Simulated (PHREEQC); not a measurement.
**Sulfide liquor (model solution)**

Solution (20 °C): 0.076 mol/kgw NaHS and 0.00026 mol/kgw ZnCl2. Closed to the air; pH follows from the charge balance.

The numbers come from PHREEQC with the ion-association model, wateq4f.dat.

**Question.** Give the saturation index SI = log(IAP/K) of ZnS(a) (ZnS), Sphalerite (ZnS), before anything precipitates. Which could form?

**Answer.** ZnS(a) +1.22; Sphalerite +3.84. Supersaturated: ZnS(a), Sphalerite. (pH 9.73.)
